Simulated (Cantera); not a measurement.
Charge: 1 mol CCl₄, 2.4 mol H₂, equilibrated at 1900 K and 100000 Pa.

Cantera equilibrium calculation (NASA polynomials, part measured and part estimated; ideal gas, pure solids and liquids). Candidate condensed phases: C, C₆H₆, C₇H₈, C₈H₁₈; 91 gas species. The numbers say what is thermodynamically allowed, not how fast it happens.

Base state: HCl 0.906, H₂ 0.0916, Cl 0.00179, H 0.000240, C₂H₂ (acetylene) 3.50e-5, Cl₂ 1.32e-5 (mole fractions); condensed: C(graphite).

**Question.** What changes in the equilibrium state with this change: H₂ from 2.4 to 0.057 mol?

**Answer.** 
| species | before | after |
|---|---|---|
| Cl₂ | 1.32e-5 | 0.579 |
| Cl | 0.00179 | 0.376 |
| HCl | 0.906 | 0.0450 |
| H₂ | 0.0916 | 5.15e-9 |
| C₂Cl₂ | 4.42e-9 | 0.000194 |
| C₂H₂ (acetylene) | 3.50e-5 | <1e-9 |
| CCl₃ | <1e-9 | 2.45e-5 |
| C(graphite), mol | 1.000 | 0.999 |
